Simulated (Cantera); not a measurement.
An adiabatic, constant-pressure homogeneous reactor starts with C2H4 : O2 : N2 = 1 : 2 : 7.52 (molar parts), at 1773 K and 1200 Torr.

Computed with Cantera and GRI-Mech 3.0 (53 species, 325 reactions). GRI-Mech 3.0 was tuned for natural gas; its chemistry of ethylene as a main component is partial and can be far from experiment.

One state of this run: T (K) = 2995; x C2H4 = <1e-12; x O2 = 0.00443; x H = 0.0277; x C2H = <1e-12; x CO2 = 0.0342; x CH4 = <1e-12; x C2H2 = <1e-12. x: mole fraction; the columns are a selection and need not sum to one.

Task: Which value of t (s) does it belong to?
A. 1.00
B. 2.00e-6
C. 5.97e-6
D. 1.78e-5

Result: A, 1.00
